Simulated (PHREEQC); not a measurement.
Part of a PHREEQC output (ion-association model, phreeqc.dat) (species under 1e-09 mol/kgw left out):

```
Initial solution 1.

-----------------------------Solution composition------------------------------

	Elements           Molality       Moles

	Mn(2)             7.700e-05   7.700e-05
	S(6)              7.700e-05   7.700e-05

----------------------------Description of solution----------------------------

                                       pH  =   6.295      Charge balance
                                       pe  =   4.000
    Specific Conductance (µS/cm,  75°C)  = 45
                        Density (g/cm³)  =   0.97485
                               Volume (L)  =   1.02581
                        Activity of water  =   1.000
                 Ionic strength (mol/kgw)  =   3.007e-04
                       Mass of water (kg)  =   1.000e+00
                 Total alkalinity (eq/kg)  =  -5.697e-15
                       Temperature (°C)  =  75.00
                  Electrical balance (eq)  =   1.527e-14
 Percent error, 100*(Cat-|An|)/(Cat+|An|)  =   0.00
                               Iterations  =   4
                                  Total H  = 1.110124e+02
                                  Total O  = 5.550653e+01

----------------------------Distribution of species----------------------------

                                               Log       Log       Log    mole V
   Species          Molality    Activity  Molality  Activity     Gamma  cm³/mol

   H+              5.182e-07   5.072e-07    -6.286    -6.295    -0.009      0.00
   OH-             4.137e-07   4.047e-07    -6.383    -6.393    -0.010     -4.46
   H2O             5.551e+01   1.000e+00     1.744    -0.000     0.000     18.48
Mn(2)         7.700e-05
   Mn+2            7.498e-05   6.873e-05    -4.125    -4.163    -0.038    -22.14
   MnSO4           1.903e-06   1.903e-06    -5.721    -5.721     0.000      9.66
   MnOH+           1.168e-07   1.142e-07    -6.933    -6.942    -0.010     (0)
S(6)          7.700e-05
   SO4-2           7.509e-05   6.879e-05    -4.124    -4.163    -0.038     15.23
   MnSO4           1.903e-06   1.903e-06    -5.721    -5.721     0.000      9.66
   HSO4-           1.233e-08   1.206e-08    -7.909    -7.919    -0.010     41.31

------------------------------Saturation indices-------------------------------

  Phase               SI** log IAP   log K(348 K,   1 atm)

  H2(g)           -20.79    -23.92   -3.13  H2
  H2O(g)           -0.42     -0.00    0.42  H2O
  Hausmannite      -4.57     45.87   50.44  Mn3O4
  Manganite        -6.62     18.72   25.34  MnOOH
  O2(g)           -27.61    -30.71   -3.10  O2
  Pyrochroite      -6.77      8.43   15.20  Mn(OH)2
  Pyrolusite       -5.51     29.02   34.53  MnO2:H2O

**For a gas, SI = log10(fugacity). Fugacity = pressure * phi / 1 atm.
  For ideal gases, phi = 1.
```

### Question
What share of the Mn does its main species hold, and what mean charge does dissolved Mn carry?

### Answer
Mn+2 holds 97 % of the Mn; over all its species the charge per Mn is 1.95.

Precipitation was switched off in this run. Away from 25 °C the constants follow the database's enthalpies or fits; those with neither stay at their 25 °C values. Rows of some solids may be left out of the saturation table. The pe isn't typed and stays at its default of 4, so the indices of metals, sulfur and redox gases mean little. Solids whose constants lack an enthalpy keep their 25 °C log K in the table.
